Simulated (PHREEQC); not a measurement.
PHREEQC input (ion-association model, wateq4f.dat):

```
SOLUTION 1
  temp 25
  units mol/kgw
  pH 7 charge
  Cs 0.0076
  B 0.0062
  C(4) 0.00058
  K 0.00116
  Cl 0.012
END
```

Output:

```
Initial solution 1.

-----------------------------Solution composition------------------------------

	Elements           Molality       Moles

	B                 6.200e-03   6.200e-03
	C(4)              5.800e-04   5.800e-04
	Cl                1.200e-02   1.200e-02
	Cs                7.600e-03   7.600e-03
	K                 1.160e-03   1.160e-03

----------------------------Description of solution----------------------------

                                       pH  =   2.532      Charge balance
                                       pe  =   4.000
                        Activity of water  =   0.999
                 Ionic strength (mol/kgw)  =   1.200e-02
                       Mass of water (kg)  =   1.000e+00
                 Total alkalinity (eq/kg)  =  -3.240e-03
                       Total CO2 (mol/kg)  =   5.800e-04
                       Temperature (°C)  =  25.00
                  Electrical balance (eq)  =  -1.150e-18
 Percent error, 100*(Cat-|An|)/(Cat+|An|)  =  -0.00
                               Iterations  =   9
                                  Total H  = 1.110343e+02
                                  Total O  = 5.552598e+01

----------------------------Distribution of species----------------------------

                                               Log       Log       Log    mole V
   Species          Molality    Activity  Molality  Activity     Gamma  cm³/mol

   H+              3.240e-03   2.940e-03    -2.489    -2.532    -0.042      0.00
   OH-             3.815e-12   3.403e-12   -11.418   -11.468    -0.050     (0)
   H2O             5.551e+01   9.995e-01     1.744    -0.000     0.000     18.07
B             6.200e-03
   H3BO3           6.200e-03   6.217e-03    -2.208    -2.206     0.001     (0)
   H2BO3-          1.369e-09   1.217e-09    -8.864    -8.915    -0.051     (0)
C(4)          5.800e-04
   CO2             5.799e-04   5.815e-04    -3.237    -3.235     0.001     (0)
   HCO3-           9.792e-08   8.792e-08    -7.009    -7.056    -0.047     (0)
   CO3-2           2.158e-15   1.402e-15   -14.666   -14.853    -0.187     (0)
Cl            1.200e-02
   Cl-             1.200e-02   1.071e-02    -1.921    -1.970    -0.049     (0)
Cs            7.600e-03
   Cs+             7.600e-03   6.797e-03    -2.119    -2.168    -0.049     (0)
H(0)          1.221e-16
   H2              6.103e-17   6.119e-17   -16.214   -16.213     0.001     (0)
K             1.160e-03
   K+              1.160e-03   1.035e-03    -2.936    -2.985    -0.049     (0)
O(0)          0.000e+00
   O2              0.000e+00   0.000e+00   -59.955   -59.954     0.001     (0)

------------------------------Saturation indices-------------------------------

  Phase               SI** log IAP   log K(298 K,   1 atm)

  CO2(g)           -1.77     -3.24   -1.47  CO2
  H2(g)           -13.06    -16.21   -3.15  H2
  H2O(g)           -1.51     -0.00    1.51  H2O
  O2(g)           -57.06    -59.95   -2.89  O2

**For a gas, SI = log10(fugacity). Fugacity = pressure * phi / 1 atm.
  For ideal gases, phi = 1.
```

No solid was allowed to form. Rows of some solids may be left out of the saturation table. The pe isn't typed and stays at its default of 4, so the indices of metals, sulfur and redox gases mean little.
